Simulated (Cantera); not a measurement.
A Cantera script and its output.

```python
import numpy as np
import cantera as ct

gas = ct.Solution("gri30.yaml")
gas.TPX = 1575, 500000, {'CH4': 1, 'H2': 0.16, 'O2': 5.62, 'N2': 21.1}
reactor = ct.IdealGasReactor(gas, energy="on", clone=False)
net = ct.ReactorNet([reactor])
net.rtol, net.atol = 1e-08, 1e-16
show = ['CH4', 'H2', 'O2', 'H2O2', 'C2H2', 'CH2O', 'O']
times = np.geomspace(9e-06, 9, 10)

steps = ct.SolutionArray(gas, extra=["t"])
rows = []
print(f"{'t/s':>10s}{'T/K':>9s}{'P/Pa':>11s}" + "".join(f"{s:>11s}" for s in show))
for t in times:
    while net.time < t:
        t_next = net.step()
        steps.append(gas.state, t=t_next)
    rows.append([np.interp(t, steps.t, y) for y in (steps.T, steps.P, *steps(*show).X.T)])
    print(f"{t:10.3e}{rows[-1][0]:9.1f}{rows[-1][1]:11.4g}" + "".join(f"{x:11.3e}" for x in rows[-1][2:]))
rate = np.gradient(steps.T, steps.t)
print("integrator steps:", len(steps.t))
if steps.T.max() > steps.T[0] + 200:
    print(f"time of steepest temperature rise: {steps.t[rate.argmax()]:.4e} s")
gas.TPX = 1575, 500000, {'CH4': 1, 'H2': 0.16, 'O2': 5.62, 'N2': 21.1}
gas.equilibrate("UV")
print(f"equilibrium (UV): T = {gas.T:.1f} K  " + "  ".join(f"{s} {gas[s].X[0]:.3e}" for s in show))
```

Output:

```
       t/s      T/K       P/Pa        CH4         H2         O2       H2O2       C2H2       CH2O          O
 9.000e-06   1575.0      5e+05  3.585e-02  5.737e-03  2.016e-01  6.121e-08  1.431e-12  2.804e-06  1.801e-07
 4.177e-05   1580.8  5.018e+05  3.462e-02  5.649e-03  2.008e-01  8.471e-07  6.039e-08  3.531e-04  5.471e-06
 1.939e-04   2515.7  7.994e+05  3.758e-19  4.745e-04  1.249e-01  5.346e-07  9.285e-23  2.109e-12  1.968e-03
 9.000e-04   2509.8  7.974e+05  2.740e-19  4.647e-04  1.237e-01  5.254e-07  1.225e-23  2.012e-12  1.905e-03
 4.177e-03   2492.6  7.917e+05  2.224e-19  4.366e-04  1.201e-01  4.988e-07  8.459e-24  1.749e-12  1.731e-03
 1.939e-02   2479.2  7.873e+05  1.881e-19  4.157e-04  1.174e-01  4.788e-07  6.284e-24  1.567e-12  1.605e-03
 9.000e-02   2478.8  7.872e+05  1.872e-19  4.152e-04  1.173e-01  4.783e-07  6.234e-24  1.562e-12  1.602e-03
 4.177e-01   2478.8  7.872e+05  1.872e-19  4.152e-04  1.173e-01  4.783e-07  6.234e-24  1.562e-12  1.602e-03
 1.939e+00   2478.8  7.872e+05  1.872e-19  4.152e-04  1.173e-01  4.783e-07  6.234e-24  1.562e-12  1.602e-03
 9.000e+00   2478.8  7.872e+05  1.872e-19  4.152e-04  1.173e-01  4.783e-07  6.234e-24  1.562e-12  1.602e-03
integrator steps: 1642
time of steepest temperature rise: 7.1315e-05 s
equilibrium (UV): T = 2478.8 K  CH4 2.807e-19  H2 4.152e-04  O2 1.173e-01  H2O2 4.783e-07  C2H2 7.330e-24  CH2O 1.562e-12  O 1.602e-03
```

Detailed kinetics in Cantera: GRI-Mech 3.0 (53 species, 325 reactions).
